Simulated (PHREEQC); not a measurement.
0.5 mol of Basaluminite (Al4(OH)10SO4) is brought to equilibrium with 1 kg of water holding 8.2 mmol/kgw KCl, with rising amounts of Ca(NO3)2, at 25 °C. Oxygen is held at 0.21 atm. No CO2 enters from the air. The run lets Basaluminite, Gypsum, Portlandite, Boehmite, AlumK precipitate or redissolve, and no other solid.

Model: ion-association model, wateq4f.dat, run in PHREEQC.

```tsv
Ca(NO3)2 added (mol)	pH	dissolved Al (mol/kgw)	dissolved S (mol/kgw)	Boehmite (mol)	Al+3 (mol/kgw)	CaSO4 (mol/kgw)
0	4.14	0.000608	0.000935	0.00313	0.000345	0
0.00833	4.12	0.000925	0.00141	0.00471	0.000620	0.000323
0.0167	4.11	0.00115	0.00174	0.00582	0.000820	0.000545
0.025	4.11	0.00133	0.00201	0.00673	0.000985	0.000726
0.0333	4.10	0.00149	0.00225	0.00751	0.00113	0.000884
0.0417	4.10	0.00163	0.00247	0.00823	0.00126	0.00103
0.05	4.10	0.00177	0.00266	0.00888	0.00138	0.00116
0.0583	4.10	0.00189	0.00284	0.00948	0.00149	0.00128
0.0667	4.09	0.00200	0.00301	0.0101	0.00160	0.00140
0.075	4.09	0.00211	0.00317	0.0106	0.00170	0.00151
0.0833	4.09	0.00221	0.00333	0.0111	0.00179	0.00162
0.0917	4.09	0.00231	0.00348	0.0116	0.00188	0.00172
0.1	4.09	0.00241	0.00362	0.0121	0.00197	0.00182
```
